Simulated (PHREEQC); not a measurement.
PHREEQC input (Pitzer model, pitzer.dat):

```
SOLUTION 1
  temp 40
  units mol/kgw
  pH 7 charge
  Na 1.106
  B 0.012
  Si 2.9e-05
END
```

Output (species under 1e-12 mol/kgw left out):

```
Initial solution 1.

-----------------------------Solution composition------------------------------

	Elements           Molality       Moles

	B                 1.200e-02   1.200e-02
	Na                1.106e+00   1.106e+00
	Si                2.900e-05   2.900e-05

----------------------------Description of solution----------------------------

                                       pH  =  13.423      Charge balance
                                       pe  =   4.000
    Specific Conductance (µS/cm,  40°C)  = 226546
                        Density (g/cm³)  =   1.03821
                               Volume (L)  =   1.00652
                        Activity of water  =   0.963
                 Ionic strength (mol/kgw)  =   1.106e+00
                       Mass of water (kg)  =   1.000e+00
                 Total alkalinity (eq/kg)  =   1.106e+00
                       Temperature (°C)  =  40.00
                  Electrical balance (eq)  =   4.700e-12
 Percent error, 100*(Cat-|An|)/(Cat+|An|)  =   0.00
                               Iterations  =  23
                         Gamma iterations  =   4
                      Osmotic coefficient  =   0.95467
                         Density of water  =   0.99221
                                  Total H  = 1.121544e+02
                                  Total O  = 5.664828e+01

----------------------------Distribution of species----------------------------

                                                    MacInnes  MacInnes
                                MacInnes       Log       Log       Log    mole V
   Species          Molality    Activity  Molality  Activity     Gamma  cm³/mol

   OH-             1.094e+00   7.461e-01     0.039    -0.127    -0.166     -1.48
   H2O             5.551e+01   9.627e-01     1.744    -0.017     0.000     18.16
B             1.200e-02
   B(OH)4-         1.200e-02   5.486e-03    -1.921    -2.261    -0.340     (0)
   B(OH)3          4.627e-07   3.733e-07    -6.335    -6.428    -0.093     40.18
Na            1.106e+00
   Na+             1.106e+00   7.211e-01     0.044    -0.142    -0.186      0.26
Si            2.900e-05
   H2SiO4-2        2.853e-05   9.673e-07    -4.545    -6.014    -1.470     (0)
   H3SiO4-         4.688e-07   2.198e-07    -6.329    -6.658    -0.329     29.25
   H4SiO4          3.136e-11   3.504e-11   -10.504   -10.455     0.048     51.03

------------------------------Saturation indices-------------------------------

  Phase               SI** log IAP   log K(313 K,   1 atm)

  Borax           -11.70      0.77   12.46  Na2(B4O5(OH)4):8H2O
  Boric_acid,s     -6.40     -6.43   -0.03  B(OH)3
  Chalcedony       -7.04    -10.42   -3.38  SiO2
  H2O(g)           -1.15     -0.02    1.14  H2O
  NaB5O8:5H2O     -24.72    -18.83    5.89  NaB5O8:5H2O
  NaBO2:4H2O       -2.76      6.80    9.57  NaBO2:4H2O
  Quartz           -6.65    -10.42   -3.77  SiO2
  SiO2(a)          -7.88    -10.42   -2.54  SiO2

**For a gas, SI = log10(fugacity). Fugacity = pressure * phi / 1 atm.
  For ideal gases, phi = 1.
```

Precipitation was switched off in this run. In brines, pH and single-ion activities rest on the MacInnes convention. Away from 25 °C the constants follow the database's enthalpies or fits; those with neither stay at their 25 °C values. Rows of some solids may be left out of the saturation table. The pe isn't typed and stays at its default of 4, so the indices of metals, sulfur and redox gases mean little. Solids whose constants lack an enthalpy keep their 25 °C log K in the table.
